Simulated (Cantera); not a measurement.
**Premixed flame**

A freely propagating, adiabatic, planar premixed flame of 9.52 % C2H6, 23.8 % O2, 66.7 % N2, equivalence ratio 1.4, unburnt at 548 K and 12000 Pa; mixture-averaged transport, grid criteria slope 0.08 and curve 0.16, no radiation.

Cantera simulation using GRI-Mech 3.0 (53 species, 325 reactions); the numbers are that mechanism's predictions, not measurements. Burning velocities carry a grid error of a few per cent, more on coarse grids.

```json
[
 {"z (mm)": "-5.69", "T (K)": "548", "u (m/s)": "1.64", "x C2H6": "0.0950", "x O2": "0.238", "x HCN": "<1e-8", "x C2H": "<1e-8", "x O": "<1e-8", "x N2O": "<1e-8"},
 {"z (mm)": "-3.79", "T (K)": "550", "u (m/s)": "1.65", "x C2H6": "0.0945", "x O2": "0.236", "x HCN": "<1e-8", "x C2H": "<1e-8", "x O": "<1e-8", "x N2O": "<1e-8"},
 {"z (mm)": "-2.84", "T (K)": "557", "u (m/s)": "1.69", "x C2H6": "0.0937", "x O2": "0.234", "x HCN": "2.30e-8", "x C2H": "<1e-8", "x O": "<1e-8", "x N2O": "<1e-8"},
 {"z (mm)": "-1.90", "T (K)": "630", "u (m/s)": "1.94", "x C2H6": "0.0902", "x O2": "0.224", "x HCN": "3.38e-7", "x C2H": "<1e-8", "x O": "7.18e-8", "x N2O": "<1e-8"},
 {"z (mm)": "-0.948", "T (K)": "1120", "u (m/s)": "3.63", "x C2H6": "0.0596", "x O2": "0.171", "x HCN": "5.01e-6", "x C2H": "<1e-8", "x O": "8.11e-6", "x N2O": "<1e-8"},
 {"z (mm)": "-0.474", "T (K)": "1565", "u (m/s)": "5.29", "x C2H6": "0.0206", "x O2": "0.114", "x HCN": "1.34e-5", "x C2H": "5.76e-7", "x O": "0.000127", "x N2O": "<1e-8"},
 {"z (mm)": "0", "T (K)": "1946", "u (m/s)": "6.78", "x C2H6": "0.00116", "x O2": "0.0590", "x HCN": "2.81e-5", "x C2H": "1.19e-5", "x O": "0.000723", "x N2O": "<1e-8"},
 {"z (mm)": "0.474", "T (K)": "2148", "u (m/s)": "7.54", "x C2H6": "7.71e-6", "x O2": "0.0264", "x HCN": "3.84e-5", "x C2H": "1.85e-5", "x O": "0.00146", "x N2O": "<1e-8"},
 {"z (mm)": "0.948", "T (K)": "2219", "u (m/s)": "7.79", "x C2H6": "2.40e-8", "x O2": "0.0119", "x HCN": "3.45e-5", "x C2H": "7.21e-6", "x O": "0.00189", "x N2O": "1.03e-8"},
 {"z (mm)": "1.90", "T (K)": "2248", "u (m/s)": "7.86", "x C2H6": "<1e-8", "x O2": "0.00400", "x HCN": "1.68e-5", "x C2H": "3.42e-7", "x O": "0.00210", "x N2O": "<1e-8"},
 {"z (mm)": "3.79", "T (K)": "2256", "u (m/s)": "7.86", "x C2H6": "<1e-8", "x O2": "0.00252", "x HCN": "3.32e-6", "x C2H": "<1e-8", "x O": "0.00204", "x N2O": "<1e-8"},
 {"z (mm)": "7.58", "T (K)": "2262", "u (m/s)": "7.88", "x C2H6": "<1e-8", "x O2": "0.00235", "x HCN": "2.11e-7", "x C2H": "<1e-8", "x O": "0.00196", "x N2O": "<1e-8"},
 {"z (mm)": "15.2", "T (K)": "2271", "u (m/s)": "7.90", "x C2H6": "<1e-8", "x O2": "0.00221", "x HCN": "<1e-8", "x C2H": "<1e-8", "x O": "0.00183", "x N2O": "<1e-8"}
]
```
x: mole fraction of selected species; z is measured from the peak of heat release.

```
Item                         Value
------------------------  --------
laminar burning velocity  163 cm/s
thermal thickness          1.90 mm
peak x(HCN)                3.86e-5
peak x(C2H)                1.99e-5
peak x(O)                  0.00210
grid points                    158
```
